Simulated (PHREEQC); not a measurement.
PHREEQC input (ion-association model, wateq4f.dat):

```
SOLUTION 1
  temp 25
  units mol/kgw
  pH 7 charge
  N(5) 0.00441
  Li 0.00441
END
```

Output (species under 1e-08 mol/kgw left out):

```
Initial solution 1.

-----------------------------Solution composition------------------------------

	Elements           Molality       Moles

	Li                4.410e-03   4.410e-03
	N(5)              4.410e-03   4.410e-03

----------------------------Description of solution----------------------------

                                       pH  =   6.998      Charge balance
                                       pe  =   4.000
                        Activity of water  =   1.000
                 Ionic strength (mol/kgw)  =   4.410e-03
                       Mass of water (kg)  =   1.000e+00
                 Total alkalinity (eq/kg)  =  -4.215e-19
                       Temperature (°C)  =  25.00
                  Electrical balance (eq)  =  -1.360e-13
 Percent error, 100*(Cat-|An|)/(Cat+|An|)  =  -0.00
                               Iterations  =   3
                                  Total H  = 1.110124e+02
                                  Total O  = 5.551945e+01

----------------------------Distribution of species----------------------------

                                               Log       Log       Log    mole V
   Species          Molality    Activity  Molality  Activity     Gamma  cm³/mol

   H+              1.072e-07   1.004e-07    -6.970    -6.998    -0.028      0.00
   OH-             1.072e-07   9.968e-08    -6.970    -7.001    -0.031     (0)
   H2O             5.551e+01   9.999e-01     1.744    -0.000     0.000     18.07
Li            4.410e-03
   Li+             4.410e-03   4.116e-03    -2.356    -2.386    -0.030     (0)
N(5)          4.410e-03
   NO3-            4.410e-03   4.099e-03    -2.356    -2.387    -0.032     (0)

------------------------------Saturation indices-------------------------------

  Phase               SI** log IAP   log K(298 K,   1 atm)

  H2(g)           -22.00    -25.15   -3.15  H2
  H2O(g)           -1.51     -0.00    1.51  H2O
  O2(g)           -39.19    -42.09   -2.89  O2

**For a gas, SI = log10(fugacity). Fugacity = pressure * phi / 1 atm.
  For ideal gases, phi = 1.
```

No solid was allowed to form. Rows of some solids may be left out of the saturation table. The pe isn't typed and stays at its default of 4, so the indices of metals, sulfur and redox gases mean little.
